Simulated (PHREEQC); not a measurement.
# Spent oxide etchant

A solution holds 0.033 mol/kgw HF, 0.00061 mol/kgw H2SiF6, 0.2 mol/kgw H3PO4 and 0.00024 mol/kgw H2SO4, at 75 °C. Closed to the air; pH follows from the charge balance.

Computed with PHREEQC (ion-association model, phreeqc.dat).

Task: Give the saturation index SI = log(IAP/K) of SiO2(a) (SiO2), Quartz (SiO2), Chalcedony (SiO2), before anything precipitates. Which could form?

Result: SiO2(a) -2.27; Quartz -1.28; Chalcedony -1.58. All of them are undersaturated. (pH 1.56.)

Away from 25 °C the constants follow the database's enthalpies or fits; those with neither stay at their 25 °C values. SiF6-2 is the database's only silicon fluoride.

A positive SI says that a solid can form, not how fast.
